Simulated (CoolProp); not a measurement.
A single-stage vapour-compression cycle with the fluid: evaporating at 316.15 K (dew point), condensing at 346.15 K (bubble point), superheat 5 K, subcooling 5 K, compressor efficiency 0.9, no pressure losses. The same conditions are run with several fluids, on thermodynamics alone (safety and materials aside).

Computed with CoolProp (reference Helmholtz-energy equation of state of each fluid (R1336mzz(Z): McLinden 2020; methanol: de Reuck 1993; n-hexane: Thol 2019; CF3OCH3 (HFE-143m): Akasaka 2012; R21: Platzer 1990; 1,2-dichloroethane: Thol 2015)). The equations of Platzer and Polt are older, rougher fits.

```tsv
fluid	cooling COP	pressure ratio	discharge temperature (K)	refrigerating effect (kJ/kg)	volumetric capacity (kJ/m³)
R1336mzz(Z)	8.52	2.51	346.2	132	1230
methanol	8.82	3.44	397.4	1090	546
n-hexane	8.74	2.77	346.2	302	418
CF3OCH3 (HFE-143m)	7.75	2.03	352.7	126	5570
R21	8.72	2.24	363.6	195	2630
1,2-dichloroethane	9.02	3.07	362.9	317	278
```

The compression ends wet for: R1336mzz(Z); n-hexane.
